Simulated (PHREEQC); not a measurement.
Part of a PHREEQC output (ion-association model, phreeqc.dat) (species under 1e-09 mol/kgw left out):

```
Initial solution 1.

-----------------------------Solution composition------------------------------

	Elements           Molality       Moles

	F                 8.900e-03   8.900e-03
	K                 1.300e-03   1.300e-03
	Na                8.900e-03   8.900e-03
	P                 1.300e-03   1.300e-03

----------------------------Description of solution----------------------------

                                       pH  =   5.550      Charge balance
                                       pe  =   4.000
    Specific Conductance (µS/cm,  25°C)  = 993
                        Density (g/cm³)  =   0.99756
                               Volume (L)  =   1.00300
                        Activity of water  =   1.000
                 Ionic strength (mol/kgw)  =   1.020e-02
                       Mass of water (kg)  =   1.000e+00
                 Total alkalinity (eq/kg)  =   1.567e-18
                       Temperature (°C)  =  25.00
                  Electrical balance (eq)  =   4.411e-14
 Percent error, 100*(Cat-|An|)/(Cat+|An|)  =   0.00
                               Iterations  =   9
                                  Total H  = 1.110150e+02
                                  Total O  = 5.551142e+01

----------------------------Distribution of species----------------------------

                                               Log       Log       Log    mole V
   Species          Molality    Activity  Molality  Activity     Gamma  cm³/mol

   H+              3.091e-06   2.821e-06    -5.510    -5.550    -0.040      0.00
   OH-             3.988e-09   3.586e-09    -8.399    -8.445    -0.046     -4.03
   H2O             5.551e+01   9.997e-01     1.744    -0.000     0.000     18.07
F             8.900e-03
   F-              8.828e-03   7.938e-03    -2.054    -2.100    -0.046     -1.25
   NaF             3.645e-05   3.654e-05    -4.438    -4.437     0.001      7.26
   HF              3.351e-05   3.359e-05    -4.475    -4.474     0.001     12.50
   HF2-            1.135e-06   1.023e-06    -5.945    -5.990    -0.045     22.13
K             1.300e-03
   K+              1.300e-03   1.169e-03    -2.886    -2.932    -0.046      9.07
   KHPO4-          6.328e-08   5.723e-08    -7.199    -7.242    -0.044     38.19
Na            8.900e-03
   Na+             8.863e-03   7.999e-03    -2.052    -2.097    -0.045     -1.38
   NaF             3.645e-05   3.654e-05    -4.438    -4.437     0.001      7.26
   NaHPO4-         4.329e-07   3.915e-07    -6.364    -6.407    -0.044     34.20
P             1.300e-03
   H2PO4-          1.261e-03   1.141e-03    -2.899    -2.943    -0.044     33.28
   HPO4-2          3.771e-05   2.510e-05    -4.424    -4.600    -0.177      6.97
   H3PO4           4.727e-07   4.738e-07    -6.325    -6.324     0.001     47.41
   NaHPO4-         4.329e-07   3.915e-07    -6.364    -6.407    -0.044     34.20
   KHPO4-          6.328e-08   5.723e-08    -7.199    -7.242    -0.044     38.19

------------------------------Saturation indices-------------------------------

  Phase               SI** log IAP   log K(298 K,   1 atm)

  H2(g)           -19.15    -22.25   -3.10  H2
  H2O(g)           -1.50     -0.00    1.50  H2O
  O2(g)           -44.99    -47.88   -2.89  O2

**For a gas, SI = log10(fugacity). Fugacity = pressure * phi / 1 atm.
  For ideal gases, phi = 1.
```

**Question.** What share of the P does its main species hold, and what mean charge does dissolved P carry?

**Answer.** H2PO4- holds 97 % of the P; over all its species the charge per P is -1.03.

Precipitation was switched off in this run. Complexes and solids missing from the database can't appear. Rows of some solids may be left out of the saturation table. The pe isn't typed and stays at its default of 4, so the indices of metals, sulfur and redox gases mean little.
